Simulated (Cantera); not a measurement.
Standard-state values (1 bar) from the NASA 1993 polynomials, evaluated with Cantera. Values are per mole of reaction as written; species without (g) are pure solids or liquids, kept so even where they would boil at 1 bar.

HgO → Hg + O(g)

```csv
T (K),ΔH° (kJ),ΔS° (J/K),ΔG° (kJ),log10 K
300,340.0,166.8,289.9,-50.48
448,340.3,167.7,265.1,-30.91
498,…,…,…,…
548,…,…,…,…
598,339.7,166.6,240.0,-20.97
648,339.4,166.1,231.7,-18.68
698,339.0,165.6,223.4,-16.72
```

Problem. Some entries are withheld; supply them.

Solution. 
- 498, ΔH° (kJ): 340.1
- 498, ΔS° (J/K): 167.5
- 498, ΔG° (kJ): 256.7
- 498, log10 K: -26.93
- 548, ΔH° (kJ): 339.9
- 548, ΔS° (J/K): 167.1
- 548, ΔG° (kJ): 248.4
- 548, log10 K: -23.67
